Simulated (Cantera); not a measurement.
A perfectly stirred reactor is fed with 7.67 % CH4, 17.6 % O2, 66.3 % N2, 8.44 % CO2, equivalence ratio 0.87, at 1.00 bar; it is adiabatic with a 775 K inlet, and is followed from long to short residence time, starting on the burning branch (τ in s: 0.025, 0.0097, 0.0038, 0.0015, 0.00057, 0.00022, 8.7e-05, 3.4e-05, 1.3e-05).

Detailed kinetics in Cantera: GRI-Mech 3.0 (53 species, 325 reactions).

Task: Predict: blow-out, bracketed by the residence times tried; x(CH4) at τ = 25.0 ms; x(O2) at τ = 25.0 ms; x(NO) at τ = 25.0 ms; x(H2O2) at τ = 25.0 ms; x(CH2CO) at τ = 25.0 ms; x(CH4) at τ = 0.570 ms; x(O2) at τ = 0.570 ms; x(NO) at τ = 0.570 ms; x(H2O2) at τ = 0.570 ms; x(CH2CO) at τ = 0.570 ms.

Result: 
```
Property                                                                       Value
------------------------------------------------  ----------------------------------
blow-out, bracketed by the residence times tried  burning at 87.0 µs, out at 34.0 µs
x(CH4) at τ = 25.0 ms                                                        8.78e-6
x(O2) at τ = 25.0 ms                                                          0.0271
x(NO) at τ = 25.0 ms                                                        0.000546
x(H2O2) at τ = 25.0 ms                                                       9.35e-8
x(CH2CO) at τ = 25.0 ms                                                      1.80e-9
x(CH4) at τ = 0.570 ms                                                      0.000165
x(O2) at τ = 0.570 ms                                                         0.0379
x(NO) at τ = 0.570 ms                                                        5.07e-5
x(H2O2) at τ = 0.570 ms                                                      2.61e-7
x(CH2CO) at τ = 0.570 ms                                                     8.16e-8
```
